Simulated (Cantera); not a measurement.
Input: 1 mol SiC, 0.014 mol CO₂, 9.8 mol N₂, held at 0.120 Pa.

Method: chemical equilibrium by Gibbs-energy minimisation in Cantera with the NASA 1993 tables (ideal gas, pure condensed phases). Candidate condensed phases: C, Si, SiC, SiO₂, Si₂N₂O, Si₃N₄; 34 gas species. Kinetics and transport are ignored. All values below are at 1077 °C.

Base state: N₂ 0.997, CO 0.00214, SiO 0.000706, Si 1.16e-5 (mole fractions); condensed: SiC(s).

What changes in the equilibrium state with this change: pressure from 0.120 Pa to 5.60 Pa?


| species | before | after |
|---|---|---|
| N₂ | 0.997 | 0.997 |
| CO | 0.00214 | 0.00230 |
| SiO | 0.000706 | 0.000223 |
| Si | 1.16e-5 | 1.35e-7 |
| SiC(s), mol | 0.993 | 0.991 |
| Si₂N₂O(s), mol | 0 | 0.00321 |
N₂ is the only nitrogen source here; it is nearly inert below about 1500 K, so the nitride shown seldom forms there in practice. Mutual solubility and eutectic melting of coexisting phases are not modelled.
